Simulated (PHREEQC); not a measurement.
Part of a PHREEQC output (ion-association model, wateq4f.dat) (species under 1e-09 mol/kgw left out):

```
Initial solution 1.

-----------------------------Solution composition------------------------------

	Elements           Molality       Moles

	Cl                5.500e-04   5.500e-04
	Cu(2)             3.100e-02   3.100e-02
	Na                5.500e-04   5.500e-04
	S(6)              3.100e-02   3.100e-02

----------------------------Description of solution----------------------------

                                       pH  =   4.715      Charge balance
                                       pe  =   4.000
                        Activity of water  =   0.999
                 Ionic strength (mol/kgw)  =   7.521e-02
                       Mass of water (kg)  =   1.000e+00
                 Total alkalinity (eq/kg)  =   8.256e-14
                       Temperature (°C)  =  24.00
                  Electrical balance (eq)  =   1.208e-13
 Percent error, 100*(Cat-|An|)/(Cat+|An|)  =   0.00
                               Iterations  =   8
                                  Total H  = 1.110125e+02
                                  Total O  = 5.563026e+01

----------------------------Distribution of species----------------------------

                                               Log       Log       Log    mole V
   Species          Molality    Activity  Molality  Activity     Gamma  cm³/mol

   H+              2.301e-05   1.927e-05    -4.638    -4.715    -0.077      0.00
   H2O             5.551e+01   9.991e-01     1.744    -0.000     0.000     18.06
Cl            5.500e-04
   Cl-             5.389e-04   4.231e-04    -3.269    -3.374    -0.105     (0)
   CuCl+           1.111e-05   8.771e-06    -4.954    -5.057    -0.103     (0)
   CuCl2           1.938e-09   1.971e-09    -8.713    -8.705     0.008     (0)
Cu(2)         3.100e-02
   Cu+2            1.864e-02   8.089e-03    -1.729    -2.092    -0.363     (0)
   CuSO4           1.231e-02   1.252e-02    -1.910    -1.902     0.008     (0)
   Cu2(OH)2+2      1.720e-05   6.968e-06    -4.764    -5.157    -0.392     (0)
   CuCl+           1.111e-05   8.771e-06    -4.954    -5.057    -0.103     (0)
   CuOH+           5.313e-06   4.194e-06    -5.275    -5.377    -0.103     (0)
   Cu(OH)2         4.466e-07   4.544e-07    -6.350    -6.343     0.008     (0)
   CuCl2           1.938e-09   1.971e-09    -8.713    -8.705     0.008     (0)
Na            5.500e-04
   Na+             5.300e-04   4.239e-04    -3.276    -3.373    -0.097     (0)
   NaSO4-          2.001e-05   1.611e-05    -4.699    -4.793    -0.094     (0)
S(6)          3.100e-02
   SO4-2           1.866e-02   7.633e-03    -1.729    -2.117    -0.388     (0)
   CuSO4           1.231e-02   1.252e-02    -1.910    -1.902     0.008     (0)
   NaSO4-          2.001e-05   1.611e-05    -4.699    -4.793    -0.094     (0)
   HSO4-           1.759e-05   1.399e-05    -4.755    -4.854    -0.099     (0)

------------------------------Saturation indices-------------------------------

  Phase               SI** log IAP   log K(297 K,   1 atm)

  Antlerite         2.18     10.47    8.29  Cu3(OH)4SO4
  Atacamite        -0.80      6.59    7.39  Cu2(OH)3Cl
  Brochantite       2.46     17.80   15.34  Cu4(OH)6SO4
  Chalcanthite     -1.57     -4.21   -2.64  CuSO4:5H2O
  Cu(OH)2          -1.34      7.34    8.68  Cu(OH)2
  CuOCuSO4         -8.49      3.13   11.62  CuO:CuSO4
  CuSO4            -7.26     -4.21    3.05  CuSO4
  H2(g)           -17.43    -20.58   -3.15  H2
  H2O(g)           -1.54     -0.00    1.54  H2O
  Halite           -8.33     -6.75    1.58  NaCl
  Langite           0.91     17.80   16.89  Cu4(OH)6SO4:H2O
  Melanothallite  -12.60     -8.84    3.76  CuCl2
  Mirabilite       -7.71     -8.87   -1.16  Na2SO4:10H2O
  O2(g)           -48.67    -51.55   -2.89  O2
  Tenorite         -0.32      7.34    7.66  CuO
  Thenardite       -8.69     -8.86   -0.18  Na2SO4

**For a gas, SI = log10(fugacity). Fugacity = pressure * phi / 1 atm.
  For ideal gases, phi = 1.
```

Question: What share of the Cl does its main species hold, and what mean charge does dissolved Cl carry?

Answer: Cl- holds 98 % of the Cl; over all its species the charge per Cl is -0.96.

This is a speciation only: nothing precipitates in the calculation. The solution is supersaturated, for example in Antlerite, Brochantite, so a real one may precipitate; this is no full list. Rows of some solids may be left out of the saturation table. The pe isn't typed and stays at its default of 4, so the indices of metals, sulfur and redox gases mean little.
